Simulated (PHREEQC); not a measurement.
# Leach liquor

Consider water at 25 °C with 0.003 mol H2SO4 and 0.011 mol CuSO4 per kg of water. Closed to the air; pH follows from the charge balance.

Equilibrium calculation in PHREEQC: ion-association model, wateq4f.dat.

**Question.** Give the saturation index SI = log(IAP/K) of Tenorite (CuO), Chalcanthite (CuSO4:5H2O), before anything precipitates. Which could form?

**Answer.** Tenorite -5.14; Chalcanthite -2.12. All of them are undersaturated. (pH 2.44.)
